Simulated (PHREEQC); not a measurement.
0.099 mol of Pyrite (FeS2) reacts with 1 kg of water holding 0.0014 mol NaCl at 25 °C by the database's rate law, with log area 0.4 (m² per mol), exponents 0.67, 0.5 (O2) and -0.11 (H+). Oxygen is held at 0.21 atm. The system is closed to CO2. Precipitation was switched off in this run.

Base run: PHREEQC, ion-association model, phreeqc.dat. Each further column changes one thing. The table gives pH.

| time (s) | base | surface area ten times larger |
|---|---|---|
| 2500000 | 3.44 | 2.81 |
| 7500000 | 3.12 | 2.50 |
| 1.00e7 | 3.05 | 2.42 |
| 1.50e7 | 2.94 | 2.30 |
| 2.00e7 | 2.87 | 2.21 |
| 2.25e7 | 2.84 | 2.18 |
| 2.75e7 | 2.78 | 2.12 |
| 3.25e7 | 2.74 | 2.07 |
| 3.50e7 | 2.72 | 2.05 |
| 4.00e7 | 2.68 | 2.02 |

In at least one series the solution becomes supersaturated in solids that the run did not let form, among them Goethite.
